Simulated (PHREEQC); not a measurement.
PHREEQC input (ion-association model, phreeqc.dat):

```
SOLUTION 1
  temp 93
  units mmol/kgw
  pH 7 charge
  C(4) 7.1
  K 14.46
  S(6) 0.13
END
```

Output:

```
Initial solution 1.

-----------------------------Solution composition------------------------------

	Elements           Molality       Moles

	C(4)              7.100e-03   7.100e-03
	K                 1.446e-02   1.446e-02
	S(6)              1.300e-04   1.300e-04

----------------------------Description of solution----------------------------

                                       pH  =   9.873      Charge balance
                                       pe  =   4.000
    Specific Conductance (µS/cm,  93°C)  = 6428
                        Density (g/cm³)  =   0.96413
                               Volume (L)  =   1.03832
                        Activity of water  =   1.000
                 Ionic strength (mol/kgw)  =   1.779e-02
                       Mass of water (kg)  =   1.000e+00
                 Total alkalinity (eq/kg)  =   1.420e-02
                       Total CO2 (mol/kg)  =   7.100e-03
                       Temperature (°C)  =  93.00
                  Electrical balance (eq)  =  -3.820e-16
 Percent error, 100*(Cat-|An|)/(Cat+|An|)  =  -0.00
                               Iterations  =   9
                                  Total H  = 1.110202e+02
                                  Total O  = 5.553190e+01

----------------------------Distribution of species----------------------------

                                               Log       Log       Log    mole V
   Species          Molality    Activity  Molality  Activity     Gamma  cm³/mol

   OH-             3.868e-03   3.309e-03    -2.412    -2.480    -0.068     -5.19
   H+              1.524e-10   1.340e-10    -9.817    -9.873    -0.056      0.00
   H2O             5.551e+01   9.996e-01     1.744    -0.000     0.000     18.70
C(4)          7.100e-03
   HCO3-           3.866e-03   3.343e-03    -2.413    -2.476    -0.063     25.26
   CO3-2           3.233e-03   1.807e-03    -2.490    -2.743    -0.253    -11.39
   CO2             1.100e-06   1.104e-06    -5.959    -5.957     0.002     38.33
   (CO2)2          1.028e-13   1.032e-13   -12.988   -12.986     0.002     76.66
H(0)          1.458e-31
   H2              7.292e-32   7.322e-32   -31.137   -31.135     0.002     28.57
K             1.446e-02
   K+              1.444e-02   1.236e-02    -1.840    -1.908    -0.068     10.16
   KSO4-           1.657e-05   1.433e-05    -4.781    -4.844    -0.063     33.64
O(0)          1.146e-12
   O2              5.731e-13   5.754e-13   -12.242   -12.240     0.002     33.65
S(6)          1.300e-04
   SO4-2           1.134e-04   6.277e-05    -3.945    -4.202    -0.257     14.41
   KSO4-           1.657e-05   1.433e-05    -4.781    -4.844    -0.063     33.64
   HSO4-           5.697e-12   4.892e-12   -11.244   -11.311    -0.066     41.15

------------------------------Saturation indices-------------------------------

  Phase               SI** log IAP   log K(366 K,   1 atm)

  CO2(g)           -4.00     -5.96   -1.95  CO2
  H2(g)           -28.02    -31.14   -3.11  H2
  H2O(g)           -0.12     -0.00    0.12  H2O
  O2(g)            -9.13    -12.24   -3.11  O2

**For a gas, SI = log10(fugacity). Fugacity = pressure * phi / 1 atm.
  For ideal gases, phi = 1.
```

This is a speciation only: nothing precipitates in the calculation. Away from 25 °C the constants follow the database's enthalpies or fits; those with neither stay at their 25 °C values. Rows of some solids may be left out of the saturation table. The pe isn't typed and stays at its default of 4, so the indices of metals, sulfur and redox gases mean little. Solids whose constants lack an enthalpy keep their 25 °C log K in the table.
